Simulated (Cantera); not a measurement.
A Cantera script and its output.

```python
import numpy as np
import cantera as ct

gas = ct.Solution("gri30.yaml")
gas.TPX = 725, 53000, {'C2H4': 1, 'O2': 5.77, 'N2': 21.7}
inlet = ct.Reservoir(gas, clone=True)
gas.equilibrate("HP")  # start burning
reactor = ct.IdealGasConstPressureReactor(gas, energy="on", clone=False)
exhaust = ct.Reservoir(gas, clone=True)
tau = [0.083, 0.041, 0.021, 0.01, 0.0051, 0.0026, 0.0013, 0.00064, 0.00032, 0.00016, 7.9e-05, 4e-05][0]
for a, b in ((inlet, reactor), (reactor, exhaust)):
    ct.MassFlowController(a, b, mdot=lambda t: reactor.mass / tau)
net = ct.ReactorNet([reactor])
show = ['C2H4', 'O2', 'N2O', 'NO', 'H2']

rows = []
print(f"{'tau/s':>10s}{'T/K':>9s}" + "".join(f"{s:>11s}" for s in show))
for tau in [0.083, 0.041, 0.021, 0.01, 0.0051, 0.0026, 0.0013, 0.00064, 0.00032, 0.00016, 7.9e-05, 4e-05]:
    net.initial_time = 0.0
    net.advance(30 * tau)
    before = gas.X
    net.advance(40 * tau)
    drift = np.max(np.abs(gas.X - before) / (gas.X + 1e-9))
    rows.append([gas.T, *gas[show].X, drift])
    print(f"{tau:10.3e}{gas.T:9.1f}" + "".join(f"{x:11.3e}" for x in gas[show].X))
```

Output:

```
     tau/s      T/K       C2H4         O2        N2O         NO         H2
 8.300e-02   1961.2  3.264e-06  9.675e-02  3.473e-07  1.870e-04  2.809e-04
 4.100e-02   1949.0  4.942e-06  9.678e-02  3.607e-07  1.320e-04  4.184e-04
 2.100e-02   1932.6  7.263e-06  9.685e-02  3.491e-07  9.217e-05  6.080e-04
 1.000e-02   1907.4  1.120e-05  9.701e-02  3.173e-07  6.004e-05  9.004e-04
 5.100e-03   1877.1  1.692e-05  9.727e-02  2.818e-07  4.063e-05  1.247e-03
 2.600e-03   1839.4  2.637e-05  9.771e-02  2.470e-07  2.845e-05  1.663e-03
 1.300e-03   1793.0  4.364e-05  9.850e-02  2.152e-07  2.056e-05  2.140e-03
 6.400e-04   1738.4  7.826e-05  9.998e-02  1.870e-07  1.461e-05  2.639e-03
 3.200e-04   1678.8  1.530e-04  1.027e-01  1.611e-07  9.466e-06  3.120e-03
 1.600e-04   1611.5  3.527e-04  1.080e-01  1.284e-07  4.970e-06  3.709e-03
 7.900e-05   1513.8  1.307e-03  1.197e-01  6.444e-08  1.458e-06  5.224e-03
 4.000e-05    725.0  3.512e-02  2.027e-01  3.775e-22  4.721e-21  1.307e-16
```

Model: GRI-Mech 3.0 (53 species, 325 reactions), integrated in Cantera. GRI-Mech 3.0 was tuned for natural gas; its chemistry of ethylene as a main component is partial and can be far from experiment.
